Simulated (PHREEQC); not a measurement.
1.8 mol of Pyrite (FeS2) reacts with 1 kg of water holding 0.015 mol Na2CO3 and 0.00026 mol NaCl at 25 °C by the database's rate law, with log area 1 (m² per mol), exponents 0.67, 0.5 (O2) and -0.11 (H+). O2 is buffered at 0.21 atm. The system is closed to CO2. Nothing may precipitate in this run.

Base run: PHREEQC, ion-association model, phreeqc.dat. Each further column changes one thing. The table gives pH.

| time (s) | base | surface area ten times larger |
|---|---|---|
| 70000 | 9.85 | 5.68 |
| 176000 | 8.00 | 3.75 |
| 279000 | 6.96 | 3.35 |
| 700000 | 5.68 | 2.55 |
| 1760000 | 3.75 | 1.90 |
| 2790000 | 3.35 | 1.70 |
| 7000000 | 2.55 | 1.40 |
| 1.76e7 | 1.90 | 1.13 |
| 2.79e7 | 1.70 | 0.99 |
| 7.00e7 | 1.40 | 0.69 |

In at least one series the solution becomes supersaturated in solids that the run did not let form, among them Hematite. The ionic strength passes 0.7 mol/kgw, the rough limit of the ion-association models, in part of: surface area ten times larger.
